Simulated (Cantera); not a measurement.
Cantera run:

```python
import numpy as np
import cantera as ct

gas_names = """
    C CCL CCL2 CCL3 CCL4 CH CHCL CHCL3 CH2 CH2CL2 CH3 CH3CL CH4 C2 C2CL2 C2CL4 C2CL6 C2H C2HCL
    C2H2,acetylene C2H2,vinylidene C2H3,vinyl C2H4 C2H5 C2H6 C3 C3H3,propargyl C3H4,allene C3H4,propyne
    C3H4,cyclo- C3H5,allyl C3H6,propylene C3H6,cyclo- C3H7,n-propyl C3H7,i-propyl C3H8 C4 C4H2
    C4H4,1,3-cyclo- C4H6,butadiene C4H6,2-butyne C4H6,cyclo- C4H8,1-butene C4H8,cis2-buten
    C4H8,tr2-butene C4H8,isobutene C4H8,cyclo- C4H9,n-butyl C4H9,i-butyl C4H9,s-butyl C4H9,t-butyl
    C4H10,isobutane C4H10,n-butane C5 C5H6,1,3cyclo- C5H8,cyclo- C5H10,1-pentene C5H10,cyclo-
    C5H11,pentyl C5H11,t-pentyl C5H12,n-pentane C5H12,i-pentane CH3C(CH3)2CH3 C6H2 C6H5,phenyl C6H6
    C6H10,cyclo- C6H12,1-hexene C6H12,cyclo- C6H13,n-hexyl C7H7,benzyl C7H8 C7H14,1-heptene
    C7H15,n-heptyl C7H16,n-heptane C8H8,styrene C8H10,ethylbenz C8H16,1-octene C8H17,n-octyl
    C8H18,isooctane C8H18,n-octane C9H19,n-nonyl C10H8,naphthale C10H21,n-decyl C12H9,o-bipheny
    C12H10,bipheny CL CL2 H HCL H2 Si SiC SiC2 SiC4H12 SiCL SiCL2 SiCL3 SiCL4 SiH SiHCL3 SiH2 SiH2CL2
    SiH3 SiH3CL SiH4 Si2 Si2C Si3
""".split()
cond_names = """
    C(gr) C6H6(L) C7H8(L) C8H18(L),n-octa Si(cr) Si(L) SiC(b)
""".split()


def load(file, names, dense=False):
    # The tables refer to 1 bar. Condensed volumes are neglected.
    table = {s.name: s for s in ct.Species.list_from_file(file)}
    out = []
    for n in names:
        d = dict(table[n].input_data)
        d["thermo"] = dict(d["thermo"], **{"reference-pressure": 1e5})
        if dense:
            d["equation-of-state"] = {"model": "constant-volume", "density": "1e6 g/cm^3"}
        out.append(ct.Species.from_dict(d))
    return out


gas = ct.Solution(thermo="ideal-gas", species=load("nasa_gas.yaml", gas_names))
cond = {s.name: ct.Solution(thermo="fixed-stoichiometry", species=[s], name=s.name)
        for s in load("nasa_condensed.yaml", cond_names, dense=True)}
atoms = {
    'CCl4': {'C': 1, 'CL': 4},
    'Si': {'Si': 1},
    'H2': {'H': 2},
}
top_T = {'C(gr)': 4500, 'SiC(b)': 3050}  # K; cautious upper limits of use, not melting points


def equilibrate(T, P, feed):
    n = {}
    for name, mol in feed.items():
        for a, k in atoms[name].items():
            n[a] = n.get(a, 0.0) + k * mol
    gas.TPX = T, P, n
    mass = sum(n.values()) * gas.mean_molecular_weight
    gas.equilibrate("TP")
    valid = [c for c in cond.values() if c.min_temp <= T <= top_T.get(c.name, c.max_temp)]
    mix = ct.Mixture([(gas, mass / gas.mean_molecular_weight)] + [(c, 0.0) for c in valid])
    mix.T, mix.P = T, P
    mix.equilibrate("TP", solver="vcs", rtol=1e-11, max_steps=5000)
    return mix


results = []
T = 2375  # K
P = 2300  # Pa
for m in [1.2, 1.6, 1.9, 2.2, 2.5, 2.9, 3.2, 3.5, 3.9, 4.2, 4.5, 4.9, 5.2]:
    feed = {'CCl4': 1, 'Si': 0.69, 'H2': m}  # mol
    mix = equilibrate(T, P, feed)
    results.append((T, P, feed, dict(zip(mix.species_names, mix.species_moles))))

top = {s: max(r[3][s] / sum(r[3][g] for g in gas_names) for r in results) for s in gas_names}
cols = sorted((s for s in top if top[s] > 0.0001), key=lambda s: -top[s])[:7]
seen = [c for c in cond_names if any(r[3].get(c, 0) > 1e-12 for r in results)]
print("log10 of partial pressures in bar; condensed amounts in mol")
print(f"{'n(H2)':>10s}" + "".join(f"{s[:9]:>10s}" for s in cols + seen))
for T, P, feed, n in results:
    ng = sum(n[g] for g in gas_names)
    print(f"{feed['H2']:10.4g}" + "".join(f"{np.log10(max(n[s] / ng * P / 1e5, 1e-99)):10.3f}" for s in cols)
          + "".join(f"{n.get(c, 0):10.4g}" for c in seen))
```

It prints:

```
log10 of partial pressures in bar; condensed amounts in mol
     n(H2)       HCL        H2     SiCL2        CL         H        Si      SiCL     C(gr)
       1.2    -1.887    -2.975    -2.373    -2.396    -3.338    -4.540    -4.129     0.996
       1.6    -1.885    -2.593    -2.418    -2.585    -3.147    -4.208    -3.985    0.9903
       1.9    -1.901    -2.433    -2.456    -2.681    -3.067    -4.054    -3.927     0.985
       2.2    -1.921    -2.326    -2.494    -2.755    -3.014    -3.943    -3.891    0.9793
       2.5    -1.942    -2.248    -2.531    -2.814    -2.975    -3.861    -3.868    0.9732
       2.9    -1.969    -2.172    -2.579    -2.880    -2.937    -3.777    -3.850    0.9647
       3.2    -1.989    -2.128    -2.613    -2.922    -2.915    -3.729    -3.843    0.9582
       3.5    -2.008    -2.092    -2.647    -2.958    -2.897    -3.688    -3.840    0.9515
       3.9    -2.032    -2.054    -2.690    -3.002    -2.878    -3.645    -3.839    0.9424
       4.2    -2.049    -2.030    -2.721    -3.030    -2.866    -3.618    -3.842    0.9356
       4.5    -2.065    -2.009    -2.751    -3.057    -2.855    -3.596    -3.845    0.9287
       4.9    -2.085    -1.985    -2.790    -3.089    -2.843    -3.571    -3.852    0.9195
       5.2    -2.100    -1.970    -2.819    -3.111    -2.836    -3.555    -3.859    0.9126
```

Cantera equilibrium calculation (NASA polynomials, part measured and part estimated; ideal gas, pure solids and liquids). The tables' values for SiCl, SiCl3 are old estimates; treat these amounts as uncertain. Gases not in the tables: Si2H6 and higher silanes.
